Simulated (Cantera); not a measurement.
Charge: 1 mol SiC, a varied amount of H2, equilibrated at 0.0130 bar.

Points: T (K) = 2475, 2525, 2575, 2625, 2675, 2725, 2775, 2825, 2875, 2925; n(H2) (mol) = 0.11, 0.16, 0.24, 0.36, 0.53, 0.78, 1.2, 1.7.

Cantera's Mixture.equilibrate('TP', solver="vcs", rtol=1e-11, max_steps=5000) on the NASA tables stopped like this:

```
ERROR: FAILURE its = 5001!

*******************************************************************************
CanteraError thrown by MultiPhase::equilibrate:
VCS solver failed. Return code: -1
*******************************************************************************
```

Question: What got this run through?

Answer: One answer among several that fit: The failure is numerical, not chemical. The same input converged with solver="gibbs", rtol=1e-10, max_steps=50000, and the result passed a check of the equilibrium conditions:
```
   2475       0.11  C(gr) + SiC(b)
   2475       0.16  C(gr) + SiC(b)
   2475       0.24  C(gr) + SiC(b)
   2475       0.36  C(gr) + SiC(b)
   2475       0.53  C(gr) + SiC(b)
   2475       0.78  C(gr) + SiC(b)
   2475        1.2  C(gr) + SiC(b)
   2475        1.7  C(gr) + SiC(b)
   2525       0.11  C(gr) + SiC(b)
   2525       0.16  C(gr) + SiC(b)
   2525       0.24  C(gr) + SiC(b)
   2525       0.36  C(gr) + SiC(b)
   2525       0.53  C(gr) + SiC(b)
   2525       0.78  C(gr) + SiC(b)
   2525        1.2  C(gr) + SiC(b)
   2525        1.7  C(gr) + SiC(b)
   2575       0.11  C(gr) + SiC(b)
   2575       0.16  C(gr) + SiC(b)
   2575       0.24  C(gr) + SiC(b)
   2575       0.36  C(gr) + SiC(b)
   2575       0.53  C(gr) + SiC(b)
   2575       0.78  C(gr) + SiC(b)
   2575        1.2  C(gr) + SiC(b)
   2575        1.7  C(gr) + SiC(b)
   2625       0.11  C(gr) + SiC(b)
   2625       0.16  C(gr) + SiC(b)
   2625       0.24  C(gr) + SiC(b)
   2625       0.36  C(gr) + SiC(b)
   2625       0.53  C(gr) + SiC(b)
   2625       0.78  C(gr) + SiC(b)
   2625        1.2  C(gr)
   2625        1.7  C(gr)
   2675       0.11  C(gr) + SiC(b)
   2675       0.16  C(gr) + SiC(b)
   2675       0.24  C(gr) + SiC(b)
   2675       0.36  C(gr)
   2675       0.53  C(gr)
   2675       0.78  C(gr)
   2675        1.2  C(gr)
   2675        1.7  C(gr)
   2725       0.11  C(gr)
   2725       0.16  C(gr)
   2725       0.24  C(gr)
   2725       0.36  C(gr)
   2725       0.53  C(gr)
   2725       0.78  C(gr)
   2725        1.2  C(gr)
   2725        1.7  C(gr)
   2775       0.11  C(gr)
   2775       0.16  C(gr)
   2775       0.24  C(gr)
   2775       0.36  C(gr)
   2775       0.53  C(gr)
   2775       0.78  C(gr)
   2775        1.2  C(gr)
   2775        1.7  C(gr)
   2825       0.11  C(gr)
   2825       0.16  C(gr)
   2825       0.24  C(gr)
   2825       0.36  C(gr)
   2825       0.53  C(gr)
   2825       0.78  C(gr)
   2825        1.2  C(gr)
   2825        1.7  C(gr)
   2875       0.11  C(gr)
   2875       0.16  C(gr)
   2875       0.24  C(gr)
   2875       0.36  C(gr)
   2875       0.53  C(gr)
   2875       0.78  C(gr)
   2875        1.2  C(gr)
   2875        1.7  C(gr)
   2925       0.11  C(gr)
   2925       0.16  C(gr)
   2925       0.24  C(gr)
   2925       0.36  C(gr)
   2925       0.53  C(gr)
   2925       0.78  C(gr)
   2925        1.2  gas only
   2925        1.7  gas only
```

The gas is ideal and each condensed phase is pure.
